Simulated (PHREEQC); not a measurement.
Part of a PHREEQC output (ion-association model, wateq4f.dat) (species under 1e-09 mol/kgw left out):

```
Initial solution 1.

-----------------------------Solution composition------------------------------

	Elements           Molality       Moles

	C(4)              5.900e-02   5.900e-02
	Cl                1.200e-01   1.200e-01
	K                 5.300e-03   5.300e-03
	Na                1.790e-01   1.790e-01

----------------------------Description of solution----------------------------

                                       pH  =   8.781      Charge balance
                                       pe  =   4.000
                        Activity of water  =   0.994
                 Ionic strength (mol/kgw)  =   1.822e-01
                       Mass of water (kg)  =   1.000e+00
                 Total alkalinity (eq/kg)  =   6.430e-02
                       Total CO2 (mol/kg)  =   5.900e-02
                       Temperature (°C)  =  20.00
                  Electrical balance (eq)  =  -6.110e-12
 Percent error, 100*(Cat-|An|)/(Cat+|An|)  =  -0.00
                               Iterations  =   7
                                  Total H  = 1.110659e+02
                                  Total O  = 5.568308e+01

----------------------------Distribution of species----------------------------

                                               Log       Log       Log    mole V
   Species          Molality    Activity  Molality  Activity     Gamma  cm³/mol

   OH-             5.689e-06   4.075e-06    -5.245    -5.390    -0.145     (0)
   H+              2.064e-09   1.656e-09    -8.685    -8.781    -0.096      0.00
   H2O             5.551e+01   9.939e-01     1.744    -0.003     0.000     18.05
C(4)          5.900e-02
   HCO3-           5.072e-02   3.821e-02    -1.295    -1.418    -0.123     (0)
   CO3-2           3.017e-03   9.718e-04    -2.520    -3.012    -0.492     (0)
   NaHCO3          2.688e-03   2.804e-03    -2.570    -2.552     0.018     (0)
   NaCO3-          2.425e-03   1.827e-03    -2.615    -2.738    -0.123     (0)
   CO2             1.471e-04   1.534e-04    -3.832    -3.814     0.018     (0)
Cl            1.200e-01
   Cl-             1.200e-01   8.649e-02    -0.921    -1.063    -0.142     (0)
K             5.300e-03
   K+              5.300e-03   3.820e-03    -2.276    -2.418    -0.142     (0)
Na            1.790e-01
   Na+             1.739e-01   1.305e-01    -0.760    -0.884    -0.125     (0)
   NaHCO3          2.688e-03   2.804e-03    -2.570    -2.552     0.018     (0)
   NaCO3-          2.425e-03   1.827e-03    -2.615    -2.738    -0.123     (0)

------------------------------Saturation indices-------------------------------

  Phase               SI** log IAP   log K(293 K,   1 atm)

  CO2(g)           -2.41     -3.81   -1.41  CO2
  H2(g)           -25.56    -28.69   -3.13  H2
  H2O(g)           -1.64     -0.00    1.64  H2O
  Halite           -3.52     -1.95    1.57  NaCl
  Nahcolite        -1.71     -2.30   -0.59  NaHCO3
  Natron           -3.30     -4.81   -1.51  Na2CO3:10H2O
  O2(g)           -33.79    -36.65   -2.85  O2
  Thermonatrite    -4.94     -4.78    0.16  Na2CO3:H2O
  Trona            -6.52     -7.09   -0.57  NaHCO3:Na2CO3:2H2O

**For a gas, SI = log10(fugacity). Fugacity = pressure * phi / 1 atm.
  For ideal gases, phi = 1.
```

Problem. What share of the Na does its main species hold, and what mean charge does dissolved Na carry?

Solution. Na+ holds 97 % of the Na; over all its species the charge per Na is 0.96.

Precipitation was switched off in this run. Rows of some solids may be left out of the saturation table. The pe isn't typed and stays at its default of 4, so the indices of metals, sulfur and redox gases mean little.
